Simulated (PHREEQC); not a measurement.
PHREEQC input (ion-association model, wateq4f.dat):

```
SOLUTION 1
  temp 20
  units mmol/kgw
  pH 7 charge
  B 7.2
  F 28.8
  Cu(2) 3.6
  N(5) 2.5
  Cl 11
  Na 11
END
```

Output:

```
Initial solution 1.

-----------------------------Solution composition------------------------------

	Elements           Molality       Moles

	B                 7.200e-03   7.200e-03
	Cl                1.100e-02   1.100e-02
	Cu(2)             3.600e-03   3.600e-03
	F                 2.880e-02   2.880e-02
	N(5)              2.500e-03   2.500e-03
	Na                1.100e-02   1.100e-02

----------------------------Description of solution----------------------------

                                       pH  =   2.611      Charge balance
                                       pe  =   4.000
                        Activity of water  =   0.999
                 Ionic strength (mol/kgw)  =   2.438e-02
                       Mass of water (kg)  =   1.000e+00
                 Total alkalinity (eq/kg)  =  -2.410e-02
                       Temperature (°C)  =  20.00
                  Electrical balance (eq)  =  -1.030e-11
 Percent error, 100*(Cat-|An|)/(Cat+|An|)  =  -0.00
                               Iterations  =   9
                                  Total H  = 1.110230e+02
                                  Total O  = 5.551776e+01

----------------------------Distribution of species----------------------------

                                               Log       Log       Log    mole V
   Species          Molality    Activity  Molality  Activity     Gamma  cm³/mol

   H+              2.771e-03   2.447e-03    -2.557    -2.611    -0.054      0.00
   OH-             3.235e-12   2.773e-12   -11.490   -11.557    -0.067     (0)
   H2O             5.551e+01   9.993e-01     1.744    -0.000     0.000     18.05
B             7.200e-03
   BF4-            5.472e-03   4.657e-03    -2.262    -2.332    -0.070     (0)
   H3BO3           1.078e-03   1.084e-03    -2.967    -2.965     0.002     (0)
   BF3OH-          4.961e-04   4.222e-04    -3.304    -3.374    -0.070     (0)
   BF2(OH)2-       1.533e-04   1.304e-04    -3.815    -3.885    -0.070     (0)
   BF(OH)3-        5.283e-07   4.496e-07    -6.277    -6.347    -0.070     (0)
   H2BO3-          2.731e-10   2.324e-10    -9.564    -9.634    -0.070     (0)
Cl            1.100e-02
   Cl-             1.095e-02   9.396e-03    -1.960    -2.027    -0.067     (0)
   CuCl+           4.612e-05   3.966e-05    -4.336    -4.402    -0.066     (0)
   CuCl2           1.883e-07   1.894e-07    -6.725    -6.723     0.002     (0)
   CuCl3-          6.710e-12   5.770e-12   -11.173   -11.239    -0.066     (0)
   CuCl4-2         4.310e-16   2.415e-16   -15.365   -15.617    -0.252     (0)
Cu(2)         3.600e-03
   Cu+2            3.509e-03   2.011e-03    -2.455    -2.696    -0.242     (0)
   CuCl+           4.612e-05   3.966e-05    -4.336    -4.402    -0.066     (0)
   CuF+            4.453e-05   3.837e-05    -4.351    -4.416    -0.065     (0)
   CuCl2           1.883e-07   1.894e-07    -6.725    -6.723     0.002     (0)
   CuOH+           9.553e-09   8.215e-09    -8.020    -8.085    -0.066     (0)
   Cu2(OH)2+2      3.232e-11   1.782e-11   -10.491   -10.749    -0.258     (0)
   Cu(OH)2         6.970e-12   7.010e-12   -11.157   -11.154     0.002     (0)
   CuCl3-          6.710e-12   5.770e-12   -11.173   -11.239    -0.066     (0)
   CuCl4-2         4.310e-16   2.415e-16   -15.365   -15.617    -0.252     (0)
   Cu(OH)3-        2.002e-22   1.725e-22   -21.699   -21.763    -0.065     (0)
   Cu(OH)4-2       2.549e-32   1.406e-32   -31.594   -31.852    -0.258     (0)
F             2.880e-02
   BF4-            5.472e-03   4.657e-03    -2.262    -2.332    -0.070     (0)
   HF              3.667e-03   3.687e-03    -2.436    -2.433     0.002     (0)
   F-              1.282e-03   1.098e-03    -2.892    -2.959    -0.067     (0)
   BF3OH-          4.961e-04   4.222e-04    -3.304    -3.374    -0.070     (0)
   BF2(OH)2-       1.533e-04   1.304e-04    -3.815    -3.885    -0.070     (0)
   CuF+            4.453e-05   3.837e-05    -4.351    -4.416    -0.065     (0)
   H2F2            4.210e-05   4.234e-05    -4.376    -4.373     0.002     (0)
   HF2-            1.739e-05   1.490e-05    -4.760    -4.827    -0.067     (0)
   NaF             5.967e-06   6.001e-06    -5.224    -5.222     0.002     (0)
   BF(OH)3-        5.283e-07   4.496e-07    -6.277    -6.347    -0.070     (0)
H(0)          8.867e-17
   H2              4.433e-17   4.458e-17   -16.353   -16.351     0.002     (0)
N(5)          2.500e-03
   NO3-            2.500e-03   2.135e-03    -2.602    -2.671    -0.068     (0)
Na            1.100e-02
   Na+             1.099e-02   9.494e-03    -1.959    -2.023    -0.064     (0)
   NaF             5.967e-06   6.001e-06    -5.224    -5.222     0.002     (0)
O(0)          0.000e+00
   O2              0.000e+00   0.000e+00   -61.323   -61.320     0.002     (0)

------------------------------Saturation indices-------------------------------

  Phase               SI** log IAP   log K(293 K,   1 atm)

  Atacamite        -7.16      0.41    7.57  Cu2(OH)3Cl
  Cu(OH)2          -6.30      2.53    8.83  Cu(OH)2
  Cu2(OH)3NO3      -9.69     -0.23    9.46  Cu2(OH)3NO3
  CuF2             -8.16     -8.61   -0.45  CuF2
  CuF2:2H2O        -4.11     -8.62   -4.50  CuF2:2H2O
  H2(g)           -13.22    -16.35   -3.13  H2
  H2O(g)           -1.64     -0.00    1.64  H2O
  Halite           -5.62     -4.05    1.57  NaCl
  Melanothallite  -10.63     -6.75    3.88  CuCl2
  O2(g)           -58.47    -61.32   -2.85  O2
  Tenorite         -5.28      2.53    7.81  CuO

**For a gas, SI = log10(fugacity). Fugacity = pressure * phi / 1 atm.
  For ideal gases, phi = 1.
```

This is a speciation only: nothing precipitates in the calculation. Real BF4- forms and hydrolyses slowly; the run takes it at equilibrium. Rows of some solids may be left out of the saturation table. The pe isn't typed and stays at its default of 4, so the indices of metals, sulfur and redox gases mean little.
